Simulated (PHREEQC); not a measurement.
## Arsenic or selenium liquor (model solution)

Dissolve 0.0043 mol H3AsO3, 0.13 mol NaHCO3 and 0.0067 mol ZnSO4 per kg of water at 25 °C. Closed to the air; pH follows from the charge balance.

Equilibrium calculation in PHREEQC: ion-association model, wateq4f.dat.

### Question
Give the saturation index SI = log(IAP/K) of Zn4(OH)6SO4 (Zn4(OH)6SO4), Natron (Na2CO3:10H2O), before anything precipitates. Which could form?

### Answer
Zn4(OH)6SO4 -4.07; Natron -4.93. All of them are undersaturated. (pH 7.24.)

The database's zinc carbonate complexes are estimates, stronger than later reviews accept.
